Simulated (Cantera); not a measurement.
Standard-state values (1 bar) from the NASA 1993 polynomials, evaluated with Cantera. Values are per mole of reaction as written; species without (g) are pure solids or liquids, kept so even where they would boil at 1 bar.

Task: Between 1450 and 2050 K, where is each reaction favourable under standard conditions?
- N2(g) + 2 Al(g) = 2 AlN

Result: 
- N2(g) + 2 Al(g) = 2 AlN: ΔG° is -609 kJ at 1450 K and -336 kJ at 2050 K; it stays negative (K > 1). ΔH° is -1260 kJ and ΔS° -451 J/K at 2050 K.
